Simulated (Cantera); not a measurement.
Cantera run:

```python
import numpy as np
import cantera as ct

gas_names = """
    O3 CO K
""".split()
cond_names = """
    K(cr) K(L) K2CO3(s) K2CO3(L) C(gr)
""".split()


# ... load() reads the species with a 1 bar reference pressure and builds the phases ...
species = {s.name: s for s in load("nasa_gas.yaml", gas_names) + load("nasa_condensed.yaml", cond_names)}
# Each term lists the table entries of one substance; the one whose range holds T is used.
reactions = {
    '2 O3(g) + 3 CO(g) + 6 K = 3 K2CO3':
        [(-2, ['O3']), (-3, ['CO']), (-6, ['K(cr)', 'K(L)']), (3, ['K2CO3(s)', 'K2CO3(L)'])],
    'K2CO3 = O3(g) + 2 K(g) + C':
        [(-1, ['K2CO3(s)', 'K2CO3(L)']), (1, ['O3']), (2, ['K']), (1, ['C(gr)'])],
}


def pick(names, T):
    return next(species[n] for n in names if species[n].thermo.min_temp <= T <= species[n].thermo.max_temp)


results = []
for label, terms in reactions.items():
    print(label)
    print("     T/K   dH/kJ  dS/(J/K)   dG/kJ   log10 K")
    for T in [448, 548, 648, 748, 848, 948, 1048]:
        used = [(nu, pick(names, T)) for nu, names in terms]
        dH = sum(nu * s.thermo.h(T) for nu, s in used) / 1e6
        dS = sum(nu * s.thermo.s(T) for nu, s in used) / 1e3
        dG = dH - T * dS / 1e3
        logK = -dG * 1e6 / (ct.gas_constant * T * np.log(10))
        results.append((label, T, dH, dS, dG, logK, [s.name for _, s in used]))
        print(f"{T:8g} {dH:8.1f} {dS:8.1f} {dG:8.1f} {logK:8.2f}")
```

Output:

```
2 O3(g) + 3 CO(g) + 6 K = 3 K2CO3
     T/K   dH/kJ  dS/(J/K)   dG/kJ   log10 K
     448  -3414.7  -1029.5  -2953.5   344.36
     548  -3409.7  -1019.5  -2851.0   271.75
     648  -3401.9  -1006.4  -2749.7   221.65
     748  -3391.4   -991.5  -2649.8   185.04
     848  -3378.7   -975.5  -2551.5   157.16
     948  -3363.8   -958.9  -2454.7   135.25
    1048  -3346.7   -941.8  -2359.7   117.61
K2CO3 = O3(g) + 2 K(g) + C
     T/K   dH/kJ  dS/(J/K)   dG/kJ   log10 K
     448   1465.6    398.1   1287.3  -150.09
     548   1462.0    390.8   1247.8  -118.94
     648   1457.8    383.8   1209.1   -97.46
     748   1453.0    376.9   1171.1   -81.78
     848   1447.5    370.1   1133.7   -69.83
     948   1441.3    363.2   1097.0   -60.45
    1048   1434.4    356.2   1061.1   -52.89
```

Cantera with NASA thermochemical tables; ideal gases at 1 bar, condensed phases pure. Condensed species are held in their standard states even where they would react or evaporate.
